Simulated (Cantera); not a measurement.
**Reactions in the system Ba-F-N**

Standard-state values (1 bar) from the NASA 1993 polynomials, evaluated with Cantera. Values are per mole of reaction as written; species without (g) are pure solids or liquids, kept so even where they would boil at 1 bar.

2 NF3(g) + 3 Ba ⇌ N2(g) + 3 BaF2

```
T (K)  ΔH° (kJ)  ΔS° (J/K)  ΔG° (kJ)  log10 K
-----  --------  ---------  --------  -------
550     -3351.5     -201.6   -3240.7   307.77
650     -3348.7     -196.8   -3220.8   258.82
750     -3346.1     -193.1   -3201.3   222.95
850     -3343.5     -189.9   -3182.1   195.55
950     -3340.8     -186.9   -3163.3   173.93
```
